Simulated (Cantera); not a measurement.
A freely propagating, adiabatic, planar premixed flame of C2H4 : O2 : N2 : CO2 = 1 : 4.05 : 15.2 : 3.7 (molar parts), unburnt at 650 K and 13300 Pa; mixture-averaged transport, grid criteria slope 0.08 and curve 0.16, no radiation.

Model: GRI-Mech 3.0 (53 species, 325 reactions), integrated in Cantera. GRI-Mech 3.0 was tuned for natural gas; its chemistry of ethylene as a main component is partial and can be far from experiment. Burning velocities carry a grid error of a few per cent, more on coarse grids.

x: mole fraction of selected species; z is measured from the peak of heat release.

| z (mm) | T (K) | u (m/s) | x C2H4 | x O2 | x CO2 | x H2O2 | x CH2CO | x CH3 |
|---|---|---|---|---|---|---|---|---|
| -7.58 | 650 | 1.71 | 0.0417 | 0.169 | 0.154 | 1.26e-8 | <1e-8 | <1e-8 |
| -5.06 | 650 | 1.71 | 0.0417 | 0.169 | 0.154 | 2.00e-7 | ___ | 4.50e-8 |
| -3.79 | 651 | 1.71 | 0.0417 | 0.169 | 0.154 | 1.01e-6 | ___ | 1.99e-7 |
| -2.53 | 658 | 1.74 | 0.0414 | 0.168 | 0.154 | 8.81e-6 | ___ | 1.52e-6 |
| -1.26 | 798 | 2.12 | 0.0360 | 0.154 | 0.153 | 6.37e-5 | ___ | 8.60e-5 |
| -0.632 | 1075 | 2.89 | 0.0227 | 0.128 | 0.155 | 6.31e-5 | ___ | 0.000366 |
| 0 | 1380 | 3.76 | 0.00637 | 0.0957 | 0.160 | 8.68e-6 | ___ | 0.000415 |
| 0.632 | 1521 | 4.16 | 0.000490 | 0.0761 | 0.168 | 2.59e-7 | ___ | 7.27e-5 |
| 1.26 | 1550 | 4.24 | 1.44e-5 | 0.0684 | 0.175 | 1.71e-7 | ___ | 3.81e-6 |
| 2.53 | 1573 | 4.29 | <1e-8 | 0.0633 | 0.184 | 1.64e-7 | ___ | 1.16e-8 |
| 5.06 | 1605 | 4.36 | <1e-8 | 0.0603 | 0.192 | 1.44e-7 | <1e-8 | <1e-8 |
| 10.1 | 1648 | 4.46 | <1e-8 | 0.0585 | 0.196 | 1.14e-7 | <1e-8 | <1e-8 |
| 20.2 | 1705 | 4.60 | <1e-8 | 0.0567 | 0.201 | 8.03e-8 | <1e-8 | <1e-8 |

Task: Some entries are withheld; supply them.

Result: 
- -5.06, x CH2CO: 2.59e-8
- -3.79, x CH2CO: 1.81e-7
- -2.53, x CH2CO: 3.63e-6
- -1.26, x CH2CO: 0.000231
- -0.632, x CH2CO: 0.00118
- 0, x CH2CO: 0.00146
- 0.632, x CH2CO: 0.000368
- 1.26, x CH2CO: 3.00e-5
- 2.53, x CH2CO: 8.32e-8
